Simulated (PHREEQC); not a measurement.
PHREEQC input (Pitzer model, pitzer.dat):

```
SOLUTION 1
  temp 25
  units mmol/kgw
  pH 7 charge
  C(4) 37
  K 37
  Na 2.04
  Cl 0.34
END
```

Output (species under 1e-08 mol/kgw left out):

```
Initial solution 1.

-----------------------------Solution composition------------------------------

	Elements           Molality       Moles

	C(4)              3.700e-02   3.700e-02
	Cl                3.400e-04   3.400e-04
	K                 3.700e-02   3.700e-02
	Na                2.040e-03   2.040e-03

----------------------------Description of solution----------------------------

                                       pH  =   8.791      Charge balance
                                       pe  =   4.000
    Specific Conductance (µS/cm,  25°C)  = 4078
                        Density (g/cm³)  =   0.99958
                               Volume (L)  =   1.00418
                        Activity of water  =   0.999
                 Ionic strength (mol/kgw)  =   4.084e-02
                       Mass of water (kg)  =   1.000e+00
                 Total alkalinity (eq/kg)  =   3.870e-02
                       Total CO2 (mol/kg)  =   3.700e-02
                       Temperature (°C)  =  25.00
                  Electrical balance (eq)  =   1.499e-15
 Percent error, 100*(Cat-|An|)/(Cat+|An|)  =   0.00
                               Iterations  =  12
                         Gamma iterations  =   3
                      Osmotic coefficient  =   0.94134
                         Density of water  =   0.99704
                                  Total H  = 1.110475e+02
                                  Total O  = 5.561712e+01

----------------------------Distribution of species----------------------------

                                                    MacInnes  MacInnes
                                MacInnes       Log       Log       Log    mole V
   Species          Molality    Activity  Molality  Activity     Gamma  cm³/mol

   OH-             7.466e-06   6.245e-06    -5.127    -5.204    -0.078     -3.90
   H2O             5.551e+01   9.987e-01     1.744    -0.001     0.000     18.07
C(4)          3.700e-02
   HCO3-           3.510e-02   2.921e-02    -1.455    -1.534    -0.080     24.97
   CO3-2           1.796e-03   8.264e-04    -2.746    -3.083    -0.337     -3.09
   CO2             1.035e-04   1.039e-04    -3.985    -3.983     0.002     34.43
Cl            3.400e-04
   Cl-             3.400e-04   2.815e-04    -3.469    -3.550    -0.082     18.23
K             3.700e-02
   K+              3.700e-02   3.058e-02    -1.432    -1.515    -0.083      9.15
Na            2.040e-03
   Na+             2.040e-03   1.899e-03    -2.690    -2.722    -0.031     -1.24

------------------------------Saturation indices-------------------------------

  Phase               SI** log IAP   log K(298 K,   1 atm)

  CO2(g)           -2.52     -3.98   -1.47  CO2
  H2O(g)           -1.50     -0.00    1.50  H2O
  Halite           -7.85     -6.27    1.58  NaCl
  Kalicinite       -3.45    -13.39   -9.94  KHCO3
  Nahcolite        -3.85    -14.60  -10.74  NaHCO3
  Natron           -7.71     -8.53   -0.82  Na2CO3:10H2O
  Sylvite          -5.97     -5.07    0.90  KCl
  Trona           -11.74    -23.12  -11.38  Na3H(CO3)2:2H2O

**For a gas, SI = log10(fugacity). Fugacity = pressure * phi / 1 atm.
  For ideal gases, phi = 1.
```

This is a speciation only: nothing precipitates in the calculation. Rows of some solids may be left out of the saturation table. The pe isn't typed and stays at its default of 4, so the indices of metals, sulfur and redox gases mean little.
